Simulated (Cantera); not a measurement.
Cantera with NASA thermochemical tables; ideal gases at 1 bar, condensed phases pure. Values are per mole of reaction as written; species without (g) are pure solids or liquids, kept so even where they would boil at 1 bar. VN, VO: taken at fixed stoichiometry.

2 V2O5 + 3 VN → 7 VO + 3 NO(g)

| T (K) | ΔH° (kJ) | ΔS° (J/K) | ΔG° (kJ) | log10 K |
|---|---|---|---|---|
| 1398 | [?] | [?] | [?] | [?] |
| 1423 | [?] | [?] | [?] | [?] |
| 1448 | [?] | [?] | [?] | [?] |
| 1473 | 872.6 | 393.8 | 292.5 | -10.37 |
| 1498 | [?] | [?] | [?] | [?] |
| 1523 | 873.9 | 394.7 | 272.8 | -9.36 |

Problem. Complete the blanks.

Solution. 
- 1398, ΔH° (kJ): 871.0
- 1398, ΔS° (J/K): 392.7
- 1398, ΔG° (kJ): 322.0
- 1398, log10 K: -12.03
- 1423, ΔH° (kJ): 871.4
- 1423, ΔS° (J/K): 393.0
- 1423, ΔG° (kJ): 312.2
- 1423, log10 K: -11.46
- 1448, ΔH° (kJ): 872.0
- 1448, ΔS° (J/K): 393.4
- 1448, ΔG° (kJ): 302.4
- 1448, log10 K: -10.91
- 1498, ΔH° (kJ): 873.2
- 1498, ΔS° (J/K): 394.2
- 1498, ΔG° (kJ): 282.7
- 1498, log10 K: -9.86
